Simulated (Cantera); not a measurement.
Thermodynamics of silicon carbide growth, feed Si(CH3)4 + CH4 + H2

Feed: 1 mol Si(CH3)4, 0.12 mol CH4, a varied amount of H2, equilibrated at 0.290 bar.

Cantera equilibrium calculation (NASA polynomials, part measured and part estimated; ideal gas, pure solids and liquids). Candidate condensed phases: C, C6H6, C7H8, C8H18, Si, SiC; 87 gas species. Equilibrium is a limit: real reactors are often held back by kinetics, nucleation or transport.

Stable condensed phases:

```
T in K \ n(H2) in mol
         2.1   4 7.6  14  27  51  97 180 340 650
   1948    A   A   A   A   A   A   A   A   A   A
   1848    A   A   A   A   A   A   A   A   A   A
   1748    A   A   A   A   A   A   A   A   A   A
   1648    A   A   A   A   A   A   A   A   A   A
   1548    A   A   A   A   A   A   A   A   A   A
   1448    A   A   A   A   A   A   A   A   A   A
   1348    A   A   A   A   A   A   A   A   A   A
   1248    A   A   A   A   A   A   A   A   A   A
   1148    A   A   A   A   A   A   A   A   A   B
   1048    A   A   A   A   A   A   A   A   B   B
    948    A   A   A   A   A   A   B   B   B   B
```

A: C + SiC; B: SiC.
